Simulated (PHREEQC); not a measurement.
0.67 g of hydrous ferric oxide (600 m²/g; 0.2 weak and 0.005 strong sites per Fe, Dzombak-Morel constants, diffuse double layer) in 1 kg of water with 0.001 mol/kgw of an inert sodium salt and 6.5e-06 mol/kgw ZnCl2 and 0.00022 mol/kgw CdCl2, at 25 °C; the pH is set by adding NaOH or the inert anion's acid. O2 is buffered at 0.21 atm. CO2 from the air is kept out. Nothing may precipitate in this run.

Computed with PHREEQC (ion-association model, wateq4f.dat).

| pH | Zn sorbed (%) | Cd sorbed (%) | surface charge σ (C/m²) | surface potential ψ (mV) |
|---|---|---|---|---|
| 4 | 0.1 | 0.0 | 0.141 | 204 |
| 4.5 | 0.5 | 0.1 | 0.096 | 186 |
| 5.5 | 16.4 | 5.2 | 0.040 | 144 |
| 6 | 36.9 | 13.3 | 0.024 | 120 |
| 6.5 | 59.5 | 22.6 | 0.014 | 95 |
| 7.5 | 97.6 | 84.9 | 0.005 | 50 |
| 8 | 99.7 | 97.8 | 0.002 | 24 |
| 8.5 | 99.9 | 99.8 | 0.000 | -4 |
| 9.5 | 100.0 | 100.0 | -0.007 | -61 |
| 10 | 100.0 | 100.0 | -0.013 | -89 |
